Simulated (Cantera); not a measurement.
Cantera with NASA thermochemical tables; ideal gases at 1 bar, condensed phases pure. Values are per mole of reaction as written; species without (g) are pure solids or liquids, kept so even where they would boil at 1 bar.

2 N(g) + Al₂O(g) → N₂O(g) + 2 Al, with ΔH° = -718.6 kJ and ΔS° = -282.4 J/K at 300 K.

**Question.** How far is the shortcut ΔG° ≈ ΔH°(300 K) − T·ΔS°(300 K) from the full temperature-dependent value at 473, 573, 673, 773, 873 K?

**Answer.** 
```
T (K)  shortcut (kJ)  full (kJ)  difference (kJ)  difference in log10 K
-----  -------------  ---------  ---------------  ---------------------
473           -585.0     -584.8             -0.2                   0.02
573           -556.8     -556.5             -0.3                   0.03
673           -528.5     -528.2             -0.4                   0.03
773           -500.3     -500.0             -0.3                   0.02
873           -472.1     -471.9             -0.1                   0.01
```
The shortcut ignores the heat-capacity change of the reaction.
